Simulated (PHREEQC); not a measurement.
0.015 g of hydrous ferric oxide (600 m²/g; 0.2 weak and 0.005 strong sites per Fe, Dzombak-Morel constants, diffuse double layer) in 1 kg of water with 0.005 mol/kgw of an inert sodium salt and 2.9e-06 mol NaH2PO4, 7.6e-06 mol Na2HAsO4 and 3.5e-07 mol NaAsO2, at 25 °C; the pH is set by adding NaOH or the inert anion's acid. No oxygen is let in. No CO2 enters from the air. Precipitation was switched off in this run.

Base run: PHREEQC, ion-association model, wateq4f.dat. Each further column changes one thing. The table gives As sorbed (%).

| pH | base | no electrostatic term (-no_edl) | background salt from 0.005 to 0.0005 mol/kgw | oxide from 0.015 to 0.075 g/kgw | 4.8e-06 mol/kgw Na2SO4 added |
|---|---|---|---|---|---|
| 4 | 97.9 | 74.5 | 98.4 | 99.7 | 97.0 |
| 4.5 | 98.2 | 75.1 | 98.5 | 99.8 | 97.6 |
| 5 | 98.4 | 76.3 | 98.6 | 99.8 | 98.1 |
| 6 | 98.4 | … | 98.4 | 99.8 | 98.4 |
| 6.5 | 97.9 | 89.8 | 98.0 | 99.8 | 97.9 |
| 7 | 96.1 | 93.5 | … | 99.8 | 96.1 |
| 7.5 | 89.2 | 96.2 | 89.9 | 99.8 | 89.2 |
| 8.5 | 49.7 | 98.6 | 50.1 | 97.0 | 49.7 |
| 9 | 29.9 | 98.1 | 29.0 | 85.5 | 29.9 |
| 9.5 | 14.5 | 96.6 | 12.7 | 57.1 | 14.5 |
| 10 | 3.4 | 95.6 | 1.8 | 24.5 | 3.4 |
| 11 | 0.0 | 95.3 | 0.0 | 0.0 | 0.0 |
| 11.5 | 0.0 | … | 0.0 | 0.0 | 0.0 |
| 12 | 0.0 | … | 0.0 | 0.0 | 0.0 |

Task: Complete the blanks.

Result: 
- 6, no electrostatic term (-no_edl): 84.3
- 7, background salt from 0.005 to 0.0005 mol/kgw: 96.4
- 11.5, no electrostatic term (-no_edl): 95.2
- 12, no electrostatic term (-no_edl): 95.0

H3PO4, which wateq4f.dat lacks, is added to it with the constant of phreeqc.dat.
